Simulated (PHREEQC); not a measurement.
Geothermal or formation water (model solution)

Model water analysis in mg/L, 50 °C, pH 7.62, pe 12.1: Na 2380; K 15.7; Ca 465; Mg 116; Cl 4450; S(6) as SO4 566; Alkalinity as HCO3 9.27; Si as SiO2 52.2; Sr 122; Ba 2.75; Cd 6.82.

Valence states are taken as typed.

The numbers come from PHREEQC with the ion-association model, phreeqc.dat.

```
Item                         Result
--------------------  -------------
ionic strength        0.156 mol/kgw
activity of water             0.954
specific conductance    21900 µS/cm
density                 0.995 g/cm³
charge-balance error          0.8 %
```

| species | molality | activity | log γ |
|---|---|---|---|
| O2 | 2.44 | 2.53 | 0.016 |
| Cl- | 0.127 | 0.0916 | -0.140 |
| Na+ | 0.104 | 0.0778 | -0.125 |
| Ca+2 | 0.0109 | 0.00357 | -0.484 |
| Mg+2 | 0.00415 | 0.00144 | -0.459 |
| SO4-2 | 0.00367 | 0.00112 | -0.516 |
| Sr+2 | 0.00128 | 0.000425 | -0.480 |
| H4SiO4 | 0.000860 | 0.000892 | 0.016 |
| CaSO4 | 0.000815 | 0.000844 | 0.016 |
| NaSO4- | 0.000671 | 0.000505 | -0.123 |
| MgSO4 | 0.000661 | 0.000685 | 0.016 |

No solid was allowed to form. The solution is supersaturated, for example in Barite, Celestite, so a real one may precipitate; this is no full list. At this temperature some constants are extrapolated from 25 °C, and those without enthalpy data are left unchanged.
